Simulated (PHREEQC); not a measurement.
Part of a PHREEQC output (ion-association model, wateq4f.dat) (species under 1e-09 mol/kgw left out):

```
Initial solution 1.

-----------------------------Solution composition------------------------------

	Elements           Molality       Moles

	C(4)              7.600e-05   7.600e-05
	N(-3)             3.000e-02   3.000e-02

----------------------------Description of solution----------------------------

                                       pH  =  10.514      Charge balance
                                       pe  =   4.000
                        Activity of water  =   0.999
                 Ionic strength (mol/kgw)  =   8.709e-04
                       Mass of water (kg)  =   1.000e+00
                 Total alkalinity (eq/kg)  =   3.000e-02
                       Total CO2 (mol/kg)  =   7.600e-05
                       Temperature (°C)  =  35.00
                  Electrical balance (eq)  =   3.994e-14
 Percent error, 100*(Cat-|An|)/(Cat+|An|)  =   0.00
                               Iterations  =   8
                                  Total H  = 1.111040e+02
                                  Total O  = 5.550714e+01

----------------------------Distribution of species----------------------------

                                               Log       Log       Log    mole V
   Species          Molality    Activity  Molality  Activity     Gamma  cm³/mol

   OH-             6.932e-04   6.700e-04    -3.159    -3.174    -0.015     (0)
   H2O             5.551e+01   9.995e-01     1.744    -0.000     0.000     18.12
C(4)          7.600e-05
   CO3-2           5.083e-05   4.445e-05    -4.294    -4.352    -0.058     (0)
   HCO3-           2.517e-05   2.434e-05    -4.599    -4.614    -0.015     (0)
   CO2             1.523e-09   1.524e-09    -8.817    -8.817     0.000     (0)
N(-3)         3.000e-02
   NH3             2.918e-02   2.918e-02    -1.535    -1.535     0.000     (0)
   NH4+            8.201e-04   7.927e-04    -3.086    -3.101    -0.015     (0)

------------------------------Saturation indices-------------------------------

  Phase               SI** log IAP   log K(308 K,   1 atm)

  CO2(g)           -7.24     -8.82   -1.58  CO2
  H2(g)           -29.03    -32.22   -3.19  H2
  H2O(g)           -1.26     -0.00    1.26  H2O
  NH3(g)           -3.11     -1.53    1.58  NH3
  O2(g)           -21.86    -24.82   -2.96  O2

**For a gas, SI = log10(fugacity). Fugacity = pressure * phi / 1 atm.
  For ideal gases, phi = 1.
```

Task: What share of the N does its main species hold, and what mean charge does dissolved N carry?

Result: NH3 holds 97 % of the N; over all its species the charge per N is 0.03.

This is a speciation only: nothing precipitates in the calculation. Rows of some solids may be left out of the saturation table. The pe isn't typed and stays at its default of 4, so the indices of metals, sulfur and redox gases mean little. Solids whose constants lack an enthalpy keep their 25 °C log K in the table.
